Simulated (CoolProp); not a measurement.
A single-stage vapour-compression cycle with the fluid: evaporating at 239.15 K (dew point), condensing at 295.15 K (bubble point), superheat 8 K, subcooling 2 K, compressor efficiency 0.65, no pressure losses. The same conditions are run with several fluids, on thermodynamics alone (safety and materials aside).

The numbers come from the reference Helmholtz-energy equation of state of each fluid (R1234yf: Lemmon 2022; cis-2-butene: Lemmon 2005; R410A: Lemmon 2003; R1336mzz(E): Akasaka 2023; ethane: Bücker 2006; vinyl chloride: Thol 2022) in CoolProp. Blends and air are pseudo-pure fits.

```json
[
 {"fluid": "R1234yf", "cooling COP": "2.10", "pressure ratio": "7.59", "discharge temperature (K)": "321.6", "refrigerating effect (kJ/kg)": "120", "volumetric capacity (kJ/m³)": "572"},
 {"fluid": "cis-2-butene", "cooling COP": "2.32", "pressure ratio": "10.6", "discharge temperature (K)": "352.6", "refrigerating effect (kJ/kg)": "344", "volumetric capacity (kJ/m³)": "175"},
 {"fluid": "R410A", "cooling COP": "2.10", "pressure ratio": "6.71", "discharge temperature (K)": "363.9", "refrigerating effect (kJ/kg)": "183", "volumetric capacity (kJ/m³)": "1580"},
 {"fluid": "R1336mzz(E)", "cooling COP": "2.14", "pressure ratio": "13.7", "discharge temperature (K)": "317.9", "refrigerating effect (kJ/kg)": "115", "volumetric capacity (kJ/m³)": "117"},
 {"fluid": "ethane", "cooling COP": "1.65", "pressure ratio": "4.17", "discharge temperature (K)": "347.7", "refrigerating effect (kJ/kg)": "230", "volumetric capacity (kJ/m³)": "3700"},
 {"fluid": "vinyl chloride", "cooling COP": "2.30", "pressure ratio": "8.83", "discharge temperature (K)": "394.3", "refrigerating effect (kJ/kg)": "297", "volumetric capacity (kJ/m³)": "374"}
]
```
